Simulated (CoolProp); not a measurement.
The fluid at 293.15 K and 0.0577 MPa is compressed adiabatically to 0.322 MPa with isentropic efficiency 0.6. The same conditions are run with several fluids, on thermodynamics alone (safety and materials aside).

Computed with CoolProp (reference Helmholtz-energy equation of state of each fluid (R11: Jacobsen 1992; R13: Platzer 1990; R236FA: Pan 2012; cyclopropane: Polt 1992; R1123: Akasaka 2020)). The equations of Platzer and Polt are older, rougher fits.

```csv
fluid,work (kJ/kg),final temperature (K),final density (kg/m³)
R11,(withheld),385.8,(withheld)
R13,(withheld),400.7,10.2
R236FA,(withheld),351.1,(withheld)
cyclopropane,185,(withheld),4.04
R1123,93.3,(withheld),8.12
```

**Question.** Fill in the missing entries.

**Answer.** 
- R11, work (kJ/kg): 53.7
- R11, final density (kg/m³): 14.5
- R13, work (kJ/kg): 73.7
- R236FA, work (kJ/kg): 46.8
- R236FA, final density (kg/m³): 17.8
- cyclopropane, final temperature (K): 410.9
- R1123, final temperature (K): 396.4
